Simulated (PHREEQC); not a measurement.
Part of a PHREEQC output (ion-association model, phreeqc.dat) (species under 1e-09 mol/kgw left out):

```
Initial solution 1.

-----------------------------Solution composition------------------------------

	Elements           Molality       Moles

	F                 1.301e-01   1.301e-01
	Na                1.000e-04   1.000e-04
	P                 7.900e-04   7.900e-04

----------------------------Description of solution----------------------------

                                       pH  =   1.986      Charge balance
                                       pe  =   4.000
    Specific Conductance (µS/cm,  30°C)  = 4563
                        Density (g/cm³)  =   0.99676
                               Volume (L)  =   1.00594
                        Activity of water  =   0.998
                 Ionic strength (mol/kgw)  =   1.147e-02
                       Mass of water (kg)  =   1.000e+00
                 Total alkalinity (eq/kg)  =  -1.308e-01
                       Temperature (°C)  =  30.00
                  Electrical balance (eq)  =  -2.969e-13
 Percent error, 100*(Cat-|An|)/(Cat+|An|)  =  -0.00
                               Iterations  =   9
                                  Total H  = 1.111448e+02
                                  Total O  = 5.550938e+01

----------------------------Distribution of species----------------------------

                                               Log       Log       Log    mole V
   Species          Molality    Activity  Molality  Activity     Gamma  cm³/mol

   H+              1.137e-02   1.033e-02    -1.944    -1.986    -0.042      0.00
   H2O             5.551e+01   9.976e-01     1.744    -0.001     0.000     18.09
F             1.301e-01
   HF              1.154e-01   1.157e-01    -0.938    -0.936     0.001     12.71
   F-              7.640e-03   6.824e-03    -2.117    -2.166    -0.049     -1.21
   HF2-            3.508e-03   3.141e-03    -2.455    -2.503    -0.048     22.33
   NaF             3.501e-07   3.510e-07    -6.456    -6.455     0.001      7.44
Na            1.000e-04
   Na+             9.965e-05   8.938e-05    -4.002    -4.049    -0.047     -1.13
   NaF             3.501e-07   3.510e-07    -6.456    -6.455     0.001      7.44
P             7.900e-04
   H3PO4           4.669e-04   4.682e-04    -3.331    -3.330     0.001     47.66
   H2PO4-          3.230e-04   2.904e-04    -3.491    -3.537    -0.046     33.18
   HPO4-2          2.763e-09   1.795e-09    -8.559    -8.746    -0.187      6.83

------------------------------Saturation indices-------------------------------

  Phase               SI** log IAP   log K(303 K,   1 atm)

  H2(g)           -12.03    -15.14   -3.11  H2
  H2O(g)           -1.38     -0.00    1.38  H2O
  O2(g)           -57.58    -60.51   -2.93  O2

**For a gas, SI = log10(fugacity). Fugacity = pressure * phi / 1 atm.
  For ideal gases, phi = 1.
```

**Question.** What share of the P does its main species hold, and what mean charge does dissolved P carry?

**Answer.** H3PO4 holds 59 % of the P; over all its species the charge per P is -0.41.

No solid was allowed to form. Rows of some solids may be left out of the saturation table. The pe isn't typed and stays at its default of 4, so the indices of metals, sulfur and redox gases mean little. The printed conductance leaves out ions that have no diffusion coefficient in the database.
